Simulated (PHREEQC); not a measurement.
1 kg of water holding 0.075 mol/kgw H3BO3, 0.13 mol/kgw KCl and 0.0053 mol/kgw MgCl2 is evaporated at 25 °C; the solids stay in contact with the brine. No CO2 enters from the air. Only these solids could form: Bischofite, Brucite, Carnallite, Sylvite, Boric_acid,s, KB5O8:4H2O, K2B4O7:4H2O, MgCl2_4H2O.

The series has 28 steps of water left (kg), from 1 to 0.005012.

Model: Pitzer model, pitzer.dat, run in PHREEQC.

Q: Which solids form, in which order, and at which step of the series does each first stand?

A: Boric_acid,s from water left = 0.06418 kg (pH 3.35); Sylvite from water left = 0.02407 kg (pH 3.05).
